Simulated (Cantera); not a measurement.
Reactions in the system C-Cl-Ti

Standard-state values (1 bar) from the NASA 1993 polynomials, evaluated with Cantera. Values are per mole of reaction as written; species without (g) are pure solids or liquids, kept so even where they would boil at 1 bar. TiC: taken at fixed stoichiometry.

TiC + CCl₄(g) → TiCl₄(g) + 2 C

```json
[
 {"T (K)": "850", "ΔH° (kJ)": "-487.9", "ΔS° (J/K)": "23.6", "ΔG° (kJ)": "-507.9", "log10 K": "31.21"},
 {"T (K)": "875", "ΔH° (kJ)": "-488.0", "ΔS° (J/K)": "23.4", "ΔG° (kJ)": "-508.5", "log10 K": "30.35"},
 {"T (K)": "900", "ΔH° (kJ)": "-488.2", "ΔS° (J/K)": "23.2", "ΔG° (kJ)": "-509.0", "log10 K": "29.54"},
 {"T (K)": "925", "ΔH° (kJ)": "-488.3", "ΔS° (J/K)": "23.0", "ΔG° (kJ)": "-509.6", "log10 K": "28.78"},
 {"T (K)": "950", "ΔH° (kJ)": "-488.5", "ΔS° (J/K)": "22.9", "ΔG° (kJ)": "-510.2", "log10 K": "28.05"},
 {"T (K)": "975", "ΔH° (kJ)": "-488.6", "ΔS° (J/K)": "22.7", "ΔG° (kJ)": "-510.8", "log10 K": "27.36"},
 {"T (K)": "1000", "ΔH° (kJ)": "-488.8", "ΔS° (J/K)": "22.6", "ΔG° (kJ)": "-511.3", "log10 K": "26.71"},
 {"T (K)": "1025", "ΔH° (kJ)": "-488.9", "ΔS° (J/K)": "22.4", "ΔG° (kJ)": "-511.9", "log10 K": "26.09"},
 {"T (K)": "1050", "ΔH° (kJ)": "-489.1", "ΔS° (J/K)": "22.3", "ΔG° (kJ)": "-512.5", "log10 K": "25.49"},
 {"T (K)": "1075", "ΔH° (kJ)": "-489.2", "ΔS° (J/K)": "22.1", "ΔG° (kJ)": "-513.0", "log10 K": "24.93"}
]
```

C + TiCl₂ → TiC + 2 Cl(g)

```csv
T (K),ΔH° (kJ),ΔS° (J/K),ΔG° (kJ),log10 K
850,572.6,259.6,351.9,-21.63
875,572.4,259.4,345.4,-20.62
900,572.2,259.1,339.0,-19.67
925,571.9,258.8,332.5,-18.78
950,571.6,258.5,326.0,-17.93
975,571.4,258.3,319.6,-17.12
1000,571.1,258.0,313.1,-16.36
1025,570.8,257.7,306.7,-15.63
1050,570.5,257.4,300.2,-14.94
1075,570.1,257.0,293.8,-14.28
```
